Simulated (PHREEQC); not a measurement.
PHREEQC input (ion-association model, wateq4f.dat):

```
SOLUTION_MASTER_SPECIES
  An  An-  0  An  62.0  # stands for a non-complexing anion
SOLUTION_SPECIES
  An- = An-
    -log_k 0
    -gamma 3.0 0
PHASES
  Fix_H+
    H+ = H+
    -log_k 0
SOLUTION 1
  temp 25
  units mmol/kgw
  pH 7 charge
  Cl 0.132
  Cd 0.008
  Ba 0.058
  Na 300
  An 300
END
SELECTED_OUTPUT 1
  -reset false
  -pH true
  -pe true
  -ionic_strength true
  -water true
  -totals Ba Cd Cl Na
  -molalities Hfo_wOH Hfo_wOH2+ Hfo_wO- Hfo_sOH Hfo_sOH2+ Hfo_sO- Hfo_sOHBa+2 Hfo_wOBa+ Hfo_sOCd+ Hfo_wOCd+
  -saturation_indices Cd(OH)2 CdOHCl Halite
USER_PUNCH 1
  -headings sigma psi
  10 PUNCH EDL("sigma", "Hfo"), EDL("psi", "Hfo")
PRINT
  -reset false
USE solution 1
SURFACE 1
  Hfo_wOH 0.00404494 600 1.8
  Hfo_sOH 0.000101124
EQUILIBRIUM_PHASES 1
  Fix_H+ -3 HAn 10
    -force_equality true
  O2(g) -0.68 10
END
# ... the last block is repeated for the other 12 points of pH, with NaOH or the acid as the point needs
```

Selected output (columns that matter, 13 of 13 rows; pH added in front):

```
pH	mu	Ba	Cd	Cl	Na	m_Hfo_wOH	m_Hfo_wOH2+	m_Hfo_wO-	m_Hfo_sOH	si_Cd(OH)2	si_CdOHCl	si_Halite	sigma	psi
3	0.30354	5.8e-05	8e-06	0.000132	0.3	2.7121e-05	0.0040178	4.1938e-09	6.7802e-07	-13.296	-10.209	-6.2921	0.36795	0.12537
3.67	0.30248	5.7999e-05	7.9992e-06	0.000132	0.3	0.00011884	0.003926	8.2409e-08	2.971e-06	-11.956	-9.5385	-6.2918	0.35954	0.12429
4.33	0.30211	5.7996e-05	7.9854e-06	0.000132	0.3	0.00042637	0.0036174	1.1513e-06	1.0657e-05	-10.637	-8.8791	-6.2918	0.33118	0.12017
5	0.30172	5.7977e-05	7.7472e-06	0.000132	0.3	0.0010864	0.0029493	9.1679e-06	2.7088e-05	-9.3099	-8.2221	-6.2917	0.26927	0.10981
5.67	0.30126	5.7857e-05	5.3307e-06	0.000132	0.3	0.0018862	0.0021202	3.8442e-05	4.5866e-05	-8.1322	-7.7143	-6.2915	0.19079	0.092828
6.33	0.30085	5.7056e-05	1.0437e-06	0.000132	0.3	0.0025207	0.0014217	0.00010239	5.8174e-05	-7.5203	-7.7624	-6.2914	0.12138	0.071504
7	0.30053	5.1644e-05	8.9597e-08	0.000132	0.3	0.0029118	0.00092246	0.00021055	6.2638e-05	-7.2467	-8.1587	-6.2913	0.066817	0.046686
7.67	0.30024	3.204e-05	8.2939e-09	0.000132	0.3	0.0030847	0.00059145	0.00036856	5.1404e-05	-6.9407	-8.5226	-6.2912	0.025596	0.019953
8.33	0.3002	1.0263e-05	9.1438e-10	0.000132	0.30022	0.0030876	0.00037585	0.00058107	3.4978e-05	-6.5808	-8.8227	-6.2909	-0.0093118	-0.0074176
9	0.30041	1.7615e-06	8.6161e-11	0.000132	0.30067	0.0029425	0.00022668	0.00087503	2.733e-05	-6.2782	-9.1902	-6.2903	-0.047732	-0.035298
9.67	0.30073	2.7372e-07	8.8391e-12	0.000132	0.30128	0.002612	0.00011906	0.0013128	2.3477e-05	-5.985	-9.567	-6.2895	-0.096642	-0.06145
10.33	0.30133	5.8416e-08	1.9186e-12	0.000132	0.30222	0.0020518	4.9661e-05	0.0019419	1.8592e-05	-5.6086	-9.8507	-6.2883	-0.15963	-0.084232
11	0.3029	2.0562e-08	2.2115e-12	0.00013199	0.30422	0.0012856	1.3806e-05	0.0027426	1.2037e-05	-5.0663	-9.9786	-6.2858	-0.23524	-0.10299
```

The oxide is taken as insoluble; below pH 4 it would dissolve.
